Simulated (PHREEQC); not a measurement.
# Acid mine or pickling water: speciation

Synthetic water in mg/L, 25 °C, pH 4.02, pe 11.8: Na 160; K 46.8; Ca 79.8; Mg 309; Cl 222; S(6) as SO4 699; Ba 0.469; Mn(2) 1.46.

Valence states are taken as typed.

Model: ion-association model, phreeqc.dat, run in PHREEQC.

Precipitation was switched off in this run.

Problem. Estimate the ionic strength, specific conductance, charge-balance error.

Solution. ionic strength 0.0396 mol/kgw; specific conductance 2370 µS/cm; charge-balance error 36.2 %.

Problem. In which forms is S present?

Solution. SO4-2 59 %, MgSO4 35 %, CaSO4 4.3 %, NaSO4- 1.0 % of the S.

The solution is supersaturated, for example in Barite, so a real one may precipitate; this is no full list. Species that the database lacks are ignored.
